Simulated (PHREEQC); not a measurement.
**Phosphoric acid bath**

Consider water at 20 °C with 36 mmol/kgw NaH2PO4, 0.89 mmol/kgw HF and 0.068 mmol/kgw H4SiO4. Closed to the air; pH follows from the charge balance.

Computed with PHREEQC (ion-association model, phreeqc.dat).

**Question.** Give the saturation index SI = log(IAP/K) of Quartz (SiO2), SiO2(a) (SiO2), Chalcedony (SiO2), before anything precipitates. Which could form?

**Answer.** Quartz -0.11; SiO2(a) -1.41; Chalcedony -0.55. All of them are undersaturated. (pH 3.83.)

SiF6-2 is the database's only silicon fluoride.
